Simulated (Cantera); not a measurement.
## Adiabatic ignition

An adiabatic, constant-volume homogeneous reactor starts with 1.83 % C2H4, 10.3 % O2, 87.8 % N2, at 1523 K and 70000 Pa.

Model: GRI-Mech 3.0 (53 species, 325 reactions), integrated in Cantera. GRI-Mech 3.0 was tuned for natural gas; its chemistry of ethylene as a main component is partial and can be far from experiment.

```csv
t (s),T (K),P (bar),x C2H4,x O2,x OH,x C2H,x N2O
4.00e-6,1523,0.700,0.0183,0.103,1.04e-9,<1e-12,<1e-12
1.34e-5,1523,0.700,0.0183,0.103,1.44e-8,<1e-12,<1e-12
4.49e-5,1523,0.700,0.0182,0.103,6.93e-6,6.85e-11,5.54e-11
0.000150,1978,0.929,<1e-12,0.0508,0.00630,<1e-12,2.70e-7
0.000504,2158,1.00,<1e-12,0.0489,0.00589,<1e-12,3.78e-7
0.00169,2281,1.05,<1e-12,0.0483,0.00389,<1e-12,4.91e-7
0.00566,2308,1.06,<1e-12,0.0480,0.00304,<1e-12,4.42e-7
0.0190,2306,1.06,<1e-12,0.0474,0.00300,<1e-12,4.40e-7
0.0635,2300,1.06,<1e-12,0.0462,0.00291,<1e-12,4.41e-7
0.213,2293,1.06,<1e-12,0.0448,0.00282,<1e-12,4.48e-7
0.713,2291,1.06,<1e-12,0.0446,0.00281,<1e-12,4.50e-7
2.39,2291,1.06,<1e-12,0.0446,0.00281,<1e-12,4.50e-7
8.00,2291,1.06,<1e-12,0.0446,0.00281,<1e-12,4.50e-7
```
x: mole fraction; the columns are a selection and need not sum to one.

* **time of steepest temperature rise**: 83.6 µs
* **temperature at 8.00 s**: 2291 K
* **equilibrium temperature**: 2291 K
* **x(C2H4) at 8.00 s**: <1e-12 (gas-phase equilibrium <1e-12)
* **x(O2) at 8.00 s**: 0.0446 (gas-phase equilibrium 0.0446)
* **x(OH) at 8.00 s**: 0.00281 (gas-phase equilibrium 0.00281)
